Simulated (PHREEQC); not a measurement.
Part of a PHREEQC output (ion-association model with all activity coefficients set to 1, phreeqc.dat) (species under 1e-09 mol/kgw left out):

```
Initial solution 1.

-----------------------------Solution composition------------------------------

	Elements           Molality       Moles

	Cl                4.800e+00   4.800e+00
	Mn(2)             2.400e+00   2.400e+00
	Na                3.600e-01   3.600e-01
	S(6)              1.800e-01   1.800e-01

----------------------------Description of solution----------------------------

                                       pH  =   5.483      Charge balance
                                       pe  =   4.000
    Specific Conductance (µS/cm,  43°C)  = 106227
                        Density (g/cm³)  =   1.20588
                               Volume (L)  =   1.10094
                        Activity of water  =   0.928
                 Ionic strength (mol/kgw)  =   1.964e+00
                       Mass of water (kg)  =   1.000e+00
                 Total alkalinity (eq/kg)  =   1.790e-13
                       Temperature (°C)  =  43.00
                  Electrical balance (eq)  =  -1.120e-11
 Percent error, 100*(Cat-|An|)/(Cat+|An|)  =  -0.00
                               Iterations  =   9
                                  Total H  = 1.110124e+02
                                  Total O  = 5.622622e+01

----------------------------Distribution of species----------------------------

                                               Log       Log       Log    mole V
   Species          Molality    Activity  Molality  Activity     Gamma  cm³/mol

   H+              3.286e-06   3.286e-06    -5.483    -5.483    -0.000      0.00
   OH-             1.004e-08   1.004e-08    -7.998    -7.998    -0.000     -0.10
   H2O             5.551e+01   9.278e-01     1.744    -0.033     0.000     18.18
Cl            4.800e+00
   Cl-             1.483e+00   1.483e+00     0.171     0.171    -0.000     19.61
   MnCl+           1.074e+00   1.074e+00     0.031     0.031    -0.000      0.40
   MnCl2           6.954e-01   6.954e-01    -0.158    -0.158     0.000     68.35
   MnCl3-          2.840e-01   2.840e-01    -0.547    -0.547    -0.000     50.29
Mn(2)         2.400e+00
   MnCl+           1.074e+00   1.074e+00     0.031     0.031    -0.000      0.40
   MnCl2           6.954e-01   6.954e-01    -0.158    -0.158     0.000     68.35
   MnCl3-          2.840e-01   2.840e-01    -0.547    -0.547    -0.000     50.29
   Mn+2            1.778e-01   1.778e-01    -0.750    -0.750    -0.000    -15.12
   MnSO4           1.686e-01   1.686e-01    -0.773    -0.773     0.000     16.22
   MnOH+           5.149e-06   5.149e-06    -5.288    -5.288    -0.000     (0)
Na            3.600e-01
   Na+             3.524e-01   3.524e-01    -0.453    -0.453    -0.000      0.64
   NaSO4-          7.585e-03   7.585e-03    -2.120    -2.120    -0.000     26.99
S(6)          1.800e-01
   MnSO4           1.686e-01   1.686e-01    -0.773    -0.773     0.000     16.22
   NaSO4-          7.585e-03   7.585e-03    -2.120    -2.120    -0.000     26.99
   SO4-2           3.856e-03   3.856e-03    -2.414    -2.414    -0.000     22.02
   HSO4-           1.873e-06   1.873e-06    -5.727    -5.727    -0.000     42.38

------------------------------Saturation indices-------------------------------

  Phase               SI** log IAP   log K(316 K,   1 atm)

  H2(g)           -19.06    -22.19   -3.13  H2
  H2O(g)           -1.10     -0.03    1.07  H2O
  Halite           -1.87     -0.28    1.58  NaCl
  Hausmannite      -7.34     49.49   56.83  Mn3O4
  Manganite        -5.71     19.63   25.34  MnOOH
  O2(g)           -39.59    -42.59   -3.00  O2
  Pyrochroite      -5.05     10.15   15.20  Mn(OH)2
  Pyrolusite       -9.58     29.09   38.66  MnO2:H2O

**For a gas, SI = log10(fugacity). Fugacity = pressure * phi / 1 atm.
  For ideal gases, phi = 1.
```

**Question.** What share of the S does its main species hold, and what mean charge does dissolved S carry?

**Answer.** MnSO4 holds 94 % of the S; over all its species the charge per S is -0.08.

Precipitation was switched off in this run. The ionic strength is past about 0.7 mol/kgw, beyond the range of this activity model, so the values are rough. Away from 25 °C the constants follow the database's enthalpies or fits; those with neither stay at their 25 °C values. Rows of some solids may be left out of the saturation table. The pe isn't typed and stays at its default of 4, so the indices of metals, sulfur and redox gases mean little. The printed conductance leaves out ions that have no diffusion coefficient in the database. Solids whose constants lack an enthalpy keep their 25 °C log K in the table.
